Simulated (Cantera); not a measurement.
Standard-state values (1 bar) from the NASA 1993 polynomials, evaluated with Cantera. Values are per mole of reaction as written; species without (g) are pure solids or liquids, kept so even where they would boil at 1 bar. VO: taken at fixed stoichiometry.

Task: Between 1098 and 1798 K, where is each reaction favourable under standard conditions?
- 2 VO + 3 OH(g) → V2O5 + 3 H(g)

Result: 
- 2 VO + 3 OH(g) → V2O5 + 3 H(g): ΔG° is -10 kJ at 1098 K and 18 kJ at 1798 K; it changes sign between 1298 and 1398 K. ΔH° is -46 kJ and ΔS° -36 J/K at 1798 K.
